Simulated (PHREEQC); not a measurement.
Consider water at 25 °C with 165 mmol/kgw NaHS, 0.42 mmol/kgw NaCl and 5.4 mmol/kgw NaAsO2. Closed to the air; pH follows from the charge balance.

The numbers come from PHREEQC with the ion-association model, wateq4f.dat.

Task: Give the saturation index SI = log(IAP/K) of Orpiment (As2S3), Halite (NaCl), before anything precipitates. Which could form?

Result: Orpiment -4.88; Halite -5.99. All of them are undersaturated. (pH 11.29.)
